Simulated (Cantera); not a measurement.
Premixed flame

A freely propagating, adiabatic, planar premixed flame of 7.46 % C2H4, 15.7 % O2, 76.9 % N2, equivalence ratio 1.4, unburnt at 650 K and 100.0 Torr; mixture-averaged transport, grid criteria slope 0.08 and curve 0.16, no radiation.

Model: GRI-Mech 3.0 (53 species, 325 reactions), integrated in Cantera. GRI-Mech 3.0 was tuned for natural gas; its chemistry of ethylene as a main component is partial and can be far from experiment. Burning velocities carry a grid error of a few per cent, more on coarse grids.

| z (mm) | T (K) | u (m/s) | x C2H4 | x O2 | x NO | x H2O | x O | x CH2O |
|---|---|---|---|---|---|---|---|---|
| -5.94 | 650 | 2.58 | 0.0746 | 0.157 | <1e-8 | 1.40e-6 | <1e-8 | 2.58e-8 |
| -3.96 | 650 | 2.59 | 0.0745 | 0.156 | <1e-8 | 2.65e-5 | <1e-8 | 9.18e-7 |
| -2.97 | 651 | 2.59 | 0.0744 | 0.156 | <1e-8 | 0.000143 | <1e-8 | 7.16e-6 |
| -1.98 | 660 | 2.64 | 0.0738 | 0.155 | <1e-8 | 0.00117 | 1.36e-7 | 8.60e-5 |
| -0.990 | 858 | 3.50 | 0.0647 | 0.137 | 2.65e-7 | 0.0166 | 1.47e-5 | 0.00138 |
| -0.495 | 1196 | 4.98 | 0.0445 | 0.104 | 1.32e-6 | 0.0410 | 0.000131 | 0.00183 |
| 0 | 1564 | 6.66 | 0.0181 | 0.0644 | 4.77e-6 | 0.0669 | 0.000470 | 0.000906 |
| 0.495 | 1828 | 7.90 | 0.00352 | 0.0343 | 1.31e-5 | 0.0850 | 0.000915 | 0.000299 |
| 0.990 | 1965 | 8.53 | 0.000328 | 0.0170 | 2.56e-5 | 0.0943 | 0.00144 | 0.000100 |
| 1.98 | 2030 | 8.79 | 7.19e-7 | 0.00519 | 4.71e-5 | 0.0980 | 0.00197 | 4.24e-6 |
| 3.96 | 2044 | 8.82 | <1e-8 | 0.00229 | 6.22e-5 | 0.0943 | 0.00185 | <1e-8 |
| 7.92 | 2051 | 8.84 | <1e-8 | 0.00193 | 6.74e-5 | 0.0925 | 0.00173 | <1e-8 |
| 15.8 | 2059 | 8.87 | <1e-8 | 0.00181 | 7.02e-5 | 0.0928 | 0.00162 | <1e-8 |
x: mole fraction of selected species; z is measured from the peak of heat release.

The laminar burning velocity is 258 cm/s. The thermal thickness is 1.98 mm and the peak x(O) comes out as 0.00198. The peak x(CH2O) is 0.00189 and the grid points is 171.
